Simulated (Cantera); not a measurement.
Charge: 1 mol CH₃OH, 0.022 mol NH₃, 1.7 mol H₂, at 1752 °C and 1880 Torr.

Equilibrium computed with Cantera from the NASA thermochemical tables; the gas is ideal and each condensed phase is pure. Candidate condensed phases: C, C₆H₆, C₇H₈, C₈H₁₈, H₂O; 136 gas species. Kinetics and transport are ignored.

Base state: H₂ 0.786, CO 0.210, N₂ 0.00226, H 0.00108, H₂O 0.000258, HCN 0.000117, CH₄ 0.000105, C₂H₂ (acetylene) 2.06e-5 (mole fractions); condensed: gas only.

Question: What changes in the equilibrium state with this change: pressure from 1880 Torr to 0.0900 Torr?

Answer: 
| species | before | after |
|---|---|---|
| H₂ | 0.786 | 0.659 |
| CO | 0.210 | 0.196 |
| H | 0.00108 | 0.143 |
| CH₄ | 0.000105 | <1e-9 |
| C₂H₂ (acetylene) | 2.06e-5 | 1.63e-9 |
| H₂O | 0.000258 | 9.94e-7 |
| CO₂ | 1.48e-5 | 6.31e-8 |

Question: What changes in the equilibrium state with this change: temperature from 1752 °C to 2775 °C?

Answer: 
```tsv
species	before	after
H₂	0.786	0.700
CO	0.210	0.200
H	0.00108	0.0966
CH₄	0.000105	1.45e-6
HNC	6.93e-6	2.62e-5
CO₂	1.48e-5	6.81e-6
C₂H₂ (acetylene)	2.06e-5	1.28e-5
H₂O	0.000258	0.000179
```

Question: What changes in the equilibrium state with this change: CH₃OH replaced by C₂H₆?

Answer: 
```json
[
 {"species": "H₂", "before": "0.786", "after": "0.994"},
 {"species": "N₂", "before": "0.00226", "after": "0.00194"},
 {"species": "H", "before": "0.00108", "after": "0.00121"},
 {"species": "CO", "before": "0.210", "after": "0"},
 {"species": "C₂H₂ (acetylene)", "before": "2.06e-5", "after": "0.000900"},
 {"species": "H₂O", "before": "0.000258", "after": "0"},
 {"species": "CO₂", "before": "1.48e-5", "after": "0"},
 {"species": "C(graphite), mol", "before": "0", "after": "1.98"}
]
```
